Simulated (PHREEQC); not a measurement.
Part of a PHREEQC output (ion-association model, phreeqc.dat) (species under 1e-09 mol/kgw left out):

```
Initial solution 1.

-----------------------------Solution composition------------------------------

	Elements           Molality       Moles

	F                 2.009e-04   2.009e-04
	N(-3)             4.600e-07   4.600e-07
	P                 3.100e-04   3.100e-04

----------------------------Description of solution----------------------------

                                       pH  =   3.389      Charge balance
                                       pe  =   4.000
    Specific Conductance (µS/cm,  25°C)  = 159
                        Density (g/cm³)  =   0.99707
                               Volume (L)  =   1.00298
                        Activity of water  =   1.000
                 Ionic strength (mol/kgw)  =   4.186e-04
                       Mass of water (kg)  =   1.000e+00
                 Total alkalinity (eq/kg)  =  -5.105e-04
                       Temperature (°C)  =  25.00
                  Electrical balance (eq)  =  -1.208e-17
 Percent error, 100*(Cat-|An|)/(Cat+|An|)  =  -0.00
                               Iterations  =   8
                                  Total H  = 1.110136e+02
                                  Total O  = 5.550746e+01

----------------------------Distribution of species----------------------------

                                               Log       Log       Log    mole V
   Species          Molality    Activity  Molality  Activity     Gamma  cm³/mol

   H+              4.181e-04   4.087e-04    -3.379    -3.389    -0.010      0.00
   H2O             5.551e+01   1.000e+00     1.744    -0.000     0.000     18.07
F             2.009e-04
   F-              1.256e-04   1.227e-04    -3.901    -3.911    -0.010     -1.33
   HF              7.521e-05   7.522e-05    -4.124    -4.124     0.000     12.50
   HF2-            3.626e-08   3.542e-08    -7.441    -7.451    -0.010     22.05
N(-3)         4.600e-07
   NH4+            4.600e-07   4.493e-07    -6.337    -6.348    -0.010     17.95
P             3.100e-04
   H2PO4-          2.927e-04   2.860e-04    -3.534    -3.544    -0.010     33.20
   H3PO4           1.721e-05   1.721e-05    -4.764    -4.764     0.000     47.41
   HPO4-2          4.769e-08   4.345e-08    -7.322    -7.362    -0.040      6.67

------------------------------Saturation indices-------------------------------

  Phase               SI** log IAP   log K(298 K,   1 atm)

  H2(g)           -14.83    -17.93   -3.10  H2
  H2O(g)           -1.50     -0.00    1.50  H2O
  NH3(g)          -14.00    -12.20    1.80  NH3
  O2(g)           -53.63    -56.53   -2.89  O2

**For a gas, SI = log10(fugacity). Fugacity = pressure * phi / 1 atm.
  For ideal gases, phi = 1.
```

### Question
What share of the P does its main species hold, and what mean charge does dissolved P carry?

### Answer
H2PO4- holds 94 % of the P; over all its species the charge per P is -0.94.

No solid was allowed to form. Rows of some solids may be left out of the saturation table. The pe isn't typed and stays at its default of 4, so the indices of metals, sulfur and redox gases mean little.
